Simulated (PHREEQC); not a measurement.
Predominance of As at 40 °C: total As 5e-06 mol/kgw, Br 0.013, S(6) 0.0069, in an inert sodium salt; pH is set by adding NaOH or an inert acid, and the ionic strength runs from 0.16 to 0.62 mol/kgw over the map. No CO2 enters from the air. The second axis is pe, inside the stability field of water, with full redox equilibrium; S(-2) is shut off. Only these solids could form: Arsenolite, As_native.  Each point names the form that holds most of the As.

Model: ion-association model, wateq4f.dat, run in PHREEQC.

Question: Which form predominates at each of these points? (1) pH 1, pe 14 (Eh 0.87 V); (2) pH 9, pe -1 (Eh -0.06 V); (3) pH 8, pe 2 (Eh 0.12 V); (4) pH 13, pe 3.5 (Eh 0.22 V); (5) pH 5, pe 12.5 (Eh 0.78 V); (6) pH 1, pe 11 (Eh 0.68 V).

Answer: (1) H3AsO4 (aq); (2) HAsO4-2; (3) HAsO4-2; (4) AsO4-3; (5) H2AsO4-; (6) H3AsO4 (aq).

Phases and species missing from the database can't appear, and slow reactions may keep a real system off this map. Constants without temperature data keep their 25 °C values here. Bromine and chlorine redox is not in the database.
